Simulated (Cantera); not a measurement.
## Stirred combustor or abatement burner

A perfectly stirred reactor is fed with 7.62 % CH4, 16.2 % O2, 76.2 % N2, equivalence ratio 0.94, at 4.93 atm; it is adiabatic with a 425 K inlet, and is followed from long to short residence time, starting on the burning branch (τ in s: 0.37, 0.12, 0.042, 0.014, 0.0047, 0.0016, 0.00054, 0.00018, 6.1e-05, 2e-05, 6.9e-06).

Detailed kinetics in Cantera: GRI-Mech 3.0 (53 species, 325 reactions).

| τ (s) | T (K) | x CH4 | x O2 | x N2O | x C2H4 | x CH2CO | x H2O2 | x HO2 |
|---|---|---|---|---|---|---|---|---|
| 0.37 | 2072 | 8.61e-7 | 0.00988 | 2.60e-7 | 3.48e-11 | 1.29e-10 | 8.21e-8 | 7.36e-7 |
| 0.12 | 2071 | 2.43e-6 | 0.0101 | 2.85e-7 | 2.73e-10 | 4.87e-10 | 8.96e-8 | 8.25e-7 |
| 0.042 | 2067 | 5.90e-6 | 0.0104 | 3.37e-7 | 1.53e-9 | 1.86e-9 | 1.06e-7 | 1.03e-6 |
| 0.014 | 2058 | 1.36e-5 | 0.0109 | 4.32e-7 | 7.17e-9 | 7.57e-9 | 1.41e-7 | 1.54e-6 |
| 0.0047 | 2041 | 2.92e-5 | 0.0118 | 5.38e-7 | 2.64e-8 | 2.75e-8 | 2.04e-7 | 2.67e-6 |
| 0.0016 | 2015 | 6.19e-5 | 0.0133 | 5.96e-7 | 8.33e-8 | 8.62e-8 | 3.03e-7 | 4.95e-6 |
| 0.00054 | 1974 | 0.000137 | 0.0156 | 5.85e-7 | 2.58e-7 | 2.53e-7 | 4.51e-7 | 9.44e-6 |
| 0.00018 | 1912 | 0.000341 | 0.0195 | 5.27e-7 | 9.57e-7 | 8.26e-7 | 6.73e-7 | 1.85e-5 |
| 6.1e-5 | 425 | 0.0762 | 0.162 | <1e-12 | <1e-12 | <1e-12 | <1e-12 | <1e-12 |
| 2.0e-5 | 425 | 0.0762 | 0.162 | <1e-12 | <1e-12 | <1e-12 | <1e-12 | <1e-12 |
| 6.9e-6 | 425 | 0.0762 | 0.162 | <1e-12 | <1e-12 | <1e-12 | <1e-12 | <1e-12 |
x: mole fraction; the columns are a selection and need not sum to one.
